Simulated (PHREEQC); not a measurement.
A made-up water analysis in mg/kgw, 30 °C, pH 3.73, pe 8.3:

| constituent | mg/kgw |
|---|---|
| Na | 39.6 |
| K | 40.3 |
| Ca | 38.1 |
| Mg | 18.3 |
| Cl | 5.86 |
| S(6) as SO4 | 309 |
| Mn(2) | 0.318 |
| Cu(2) | 0.0737 |
| Ba | 2.75 |

Valence states are taken as typed.

Computed with PHREEQC (ion-association model, wateq4f.dat).

### Question
The ionic strength comes out as 0.00977 mol/kgw. What activity coefficients do Cl-, Na+, Mn+2, NaSO4-, SO4-2 get?

### Answer
Cl- 0.90, Na+ 0.90, Mn+2 0.68, NaSO4- 0.91, SO4-2 0.67.

No solid was allowed to form. Examples of supersaturated solids here: Barite. Others may be too. Species that the database lacks are ignored.
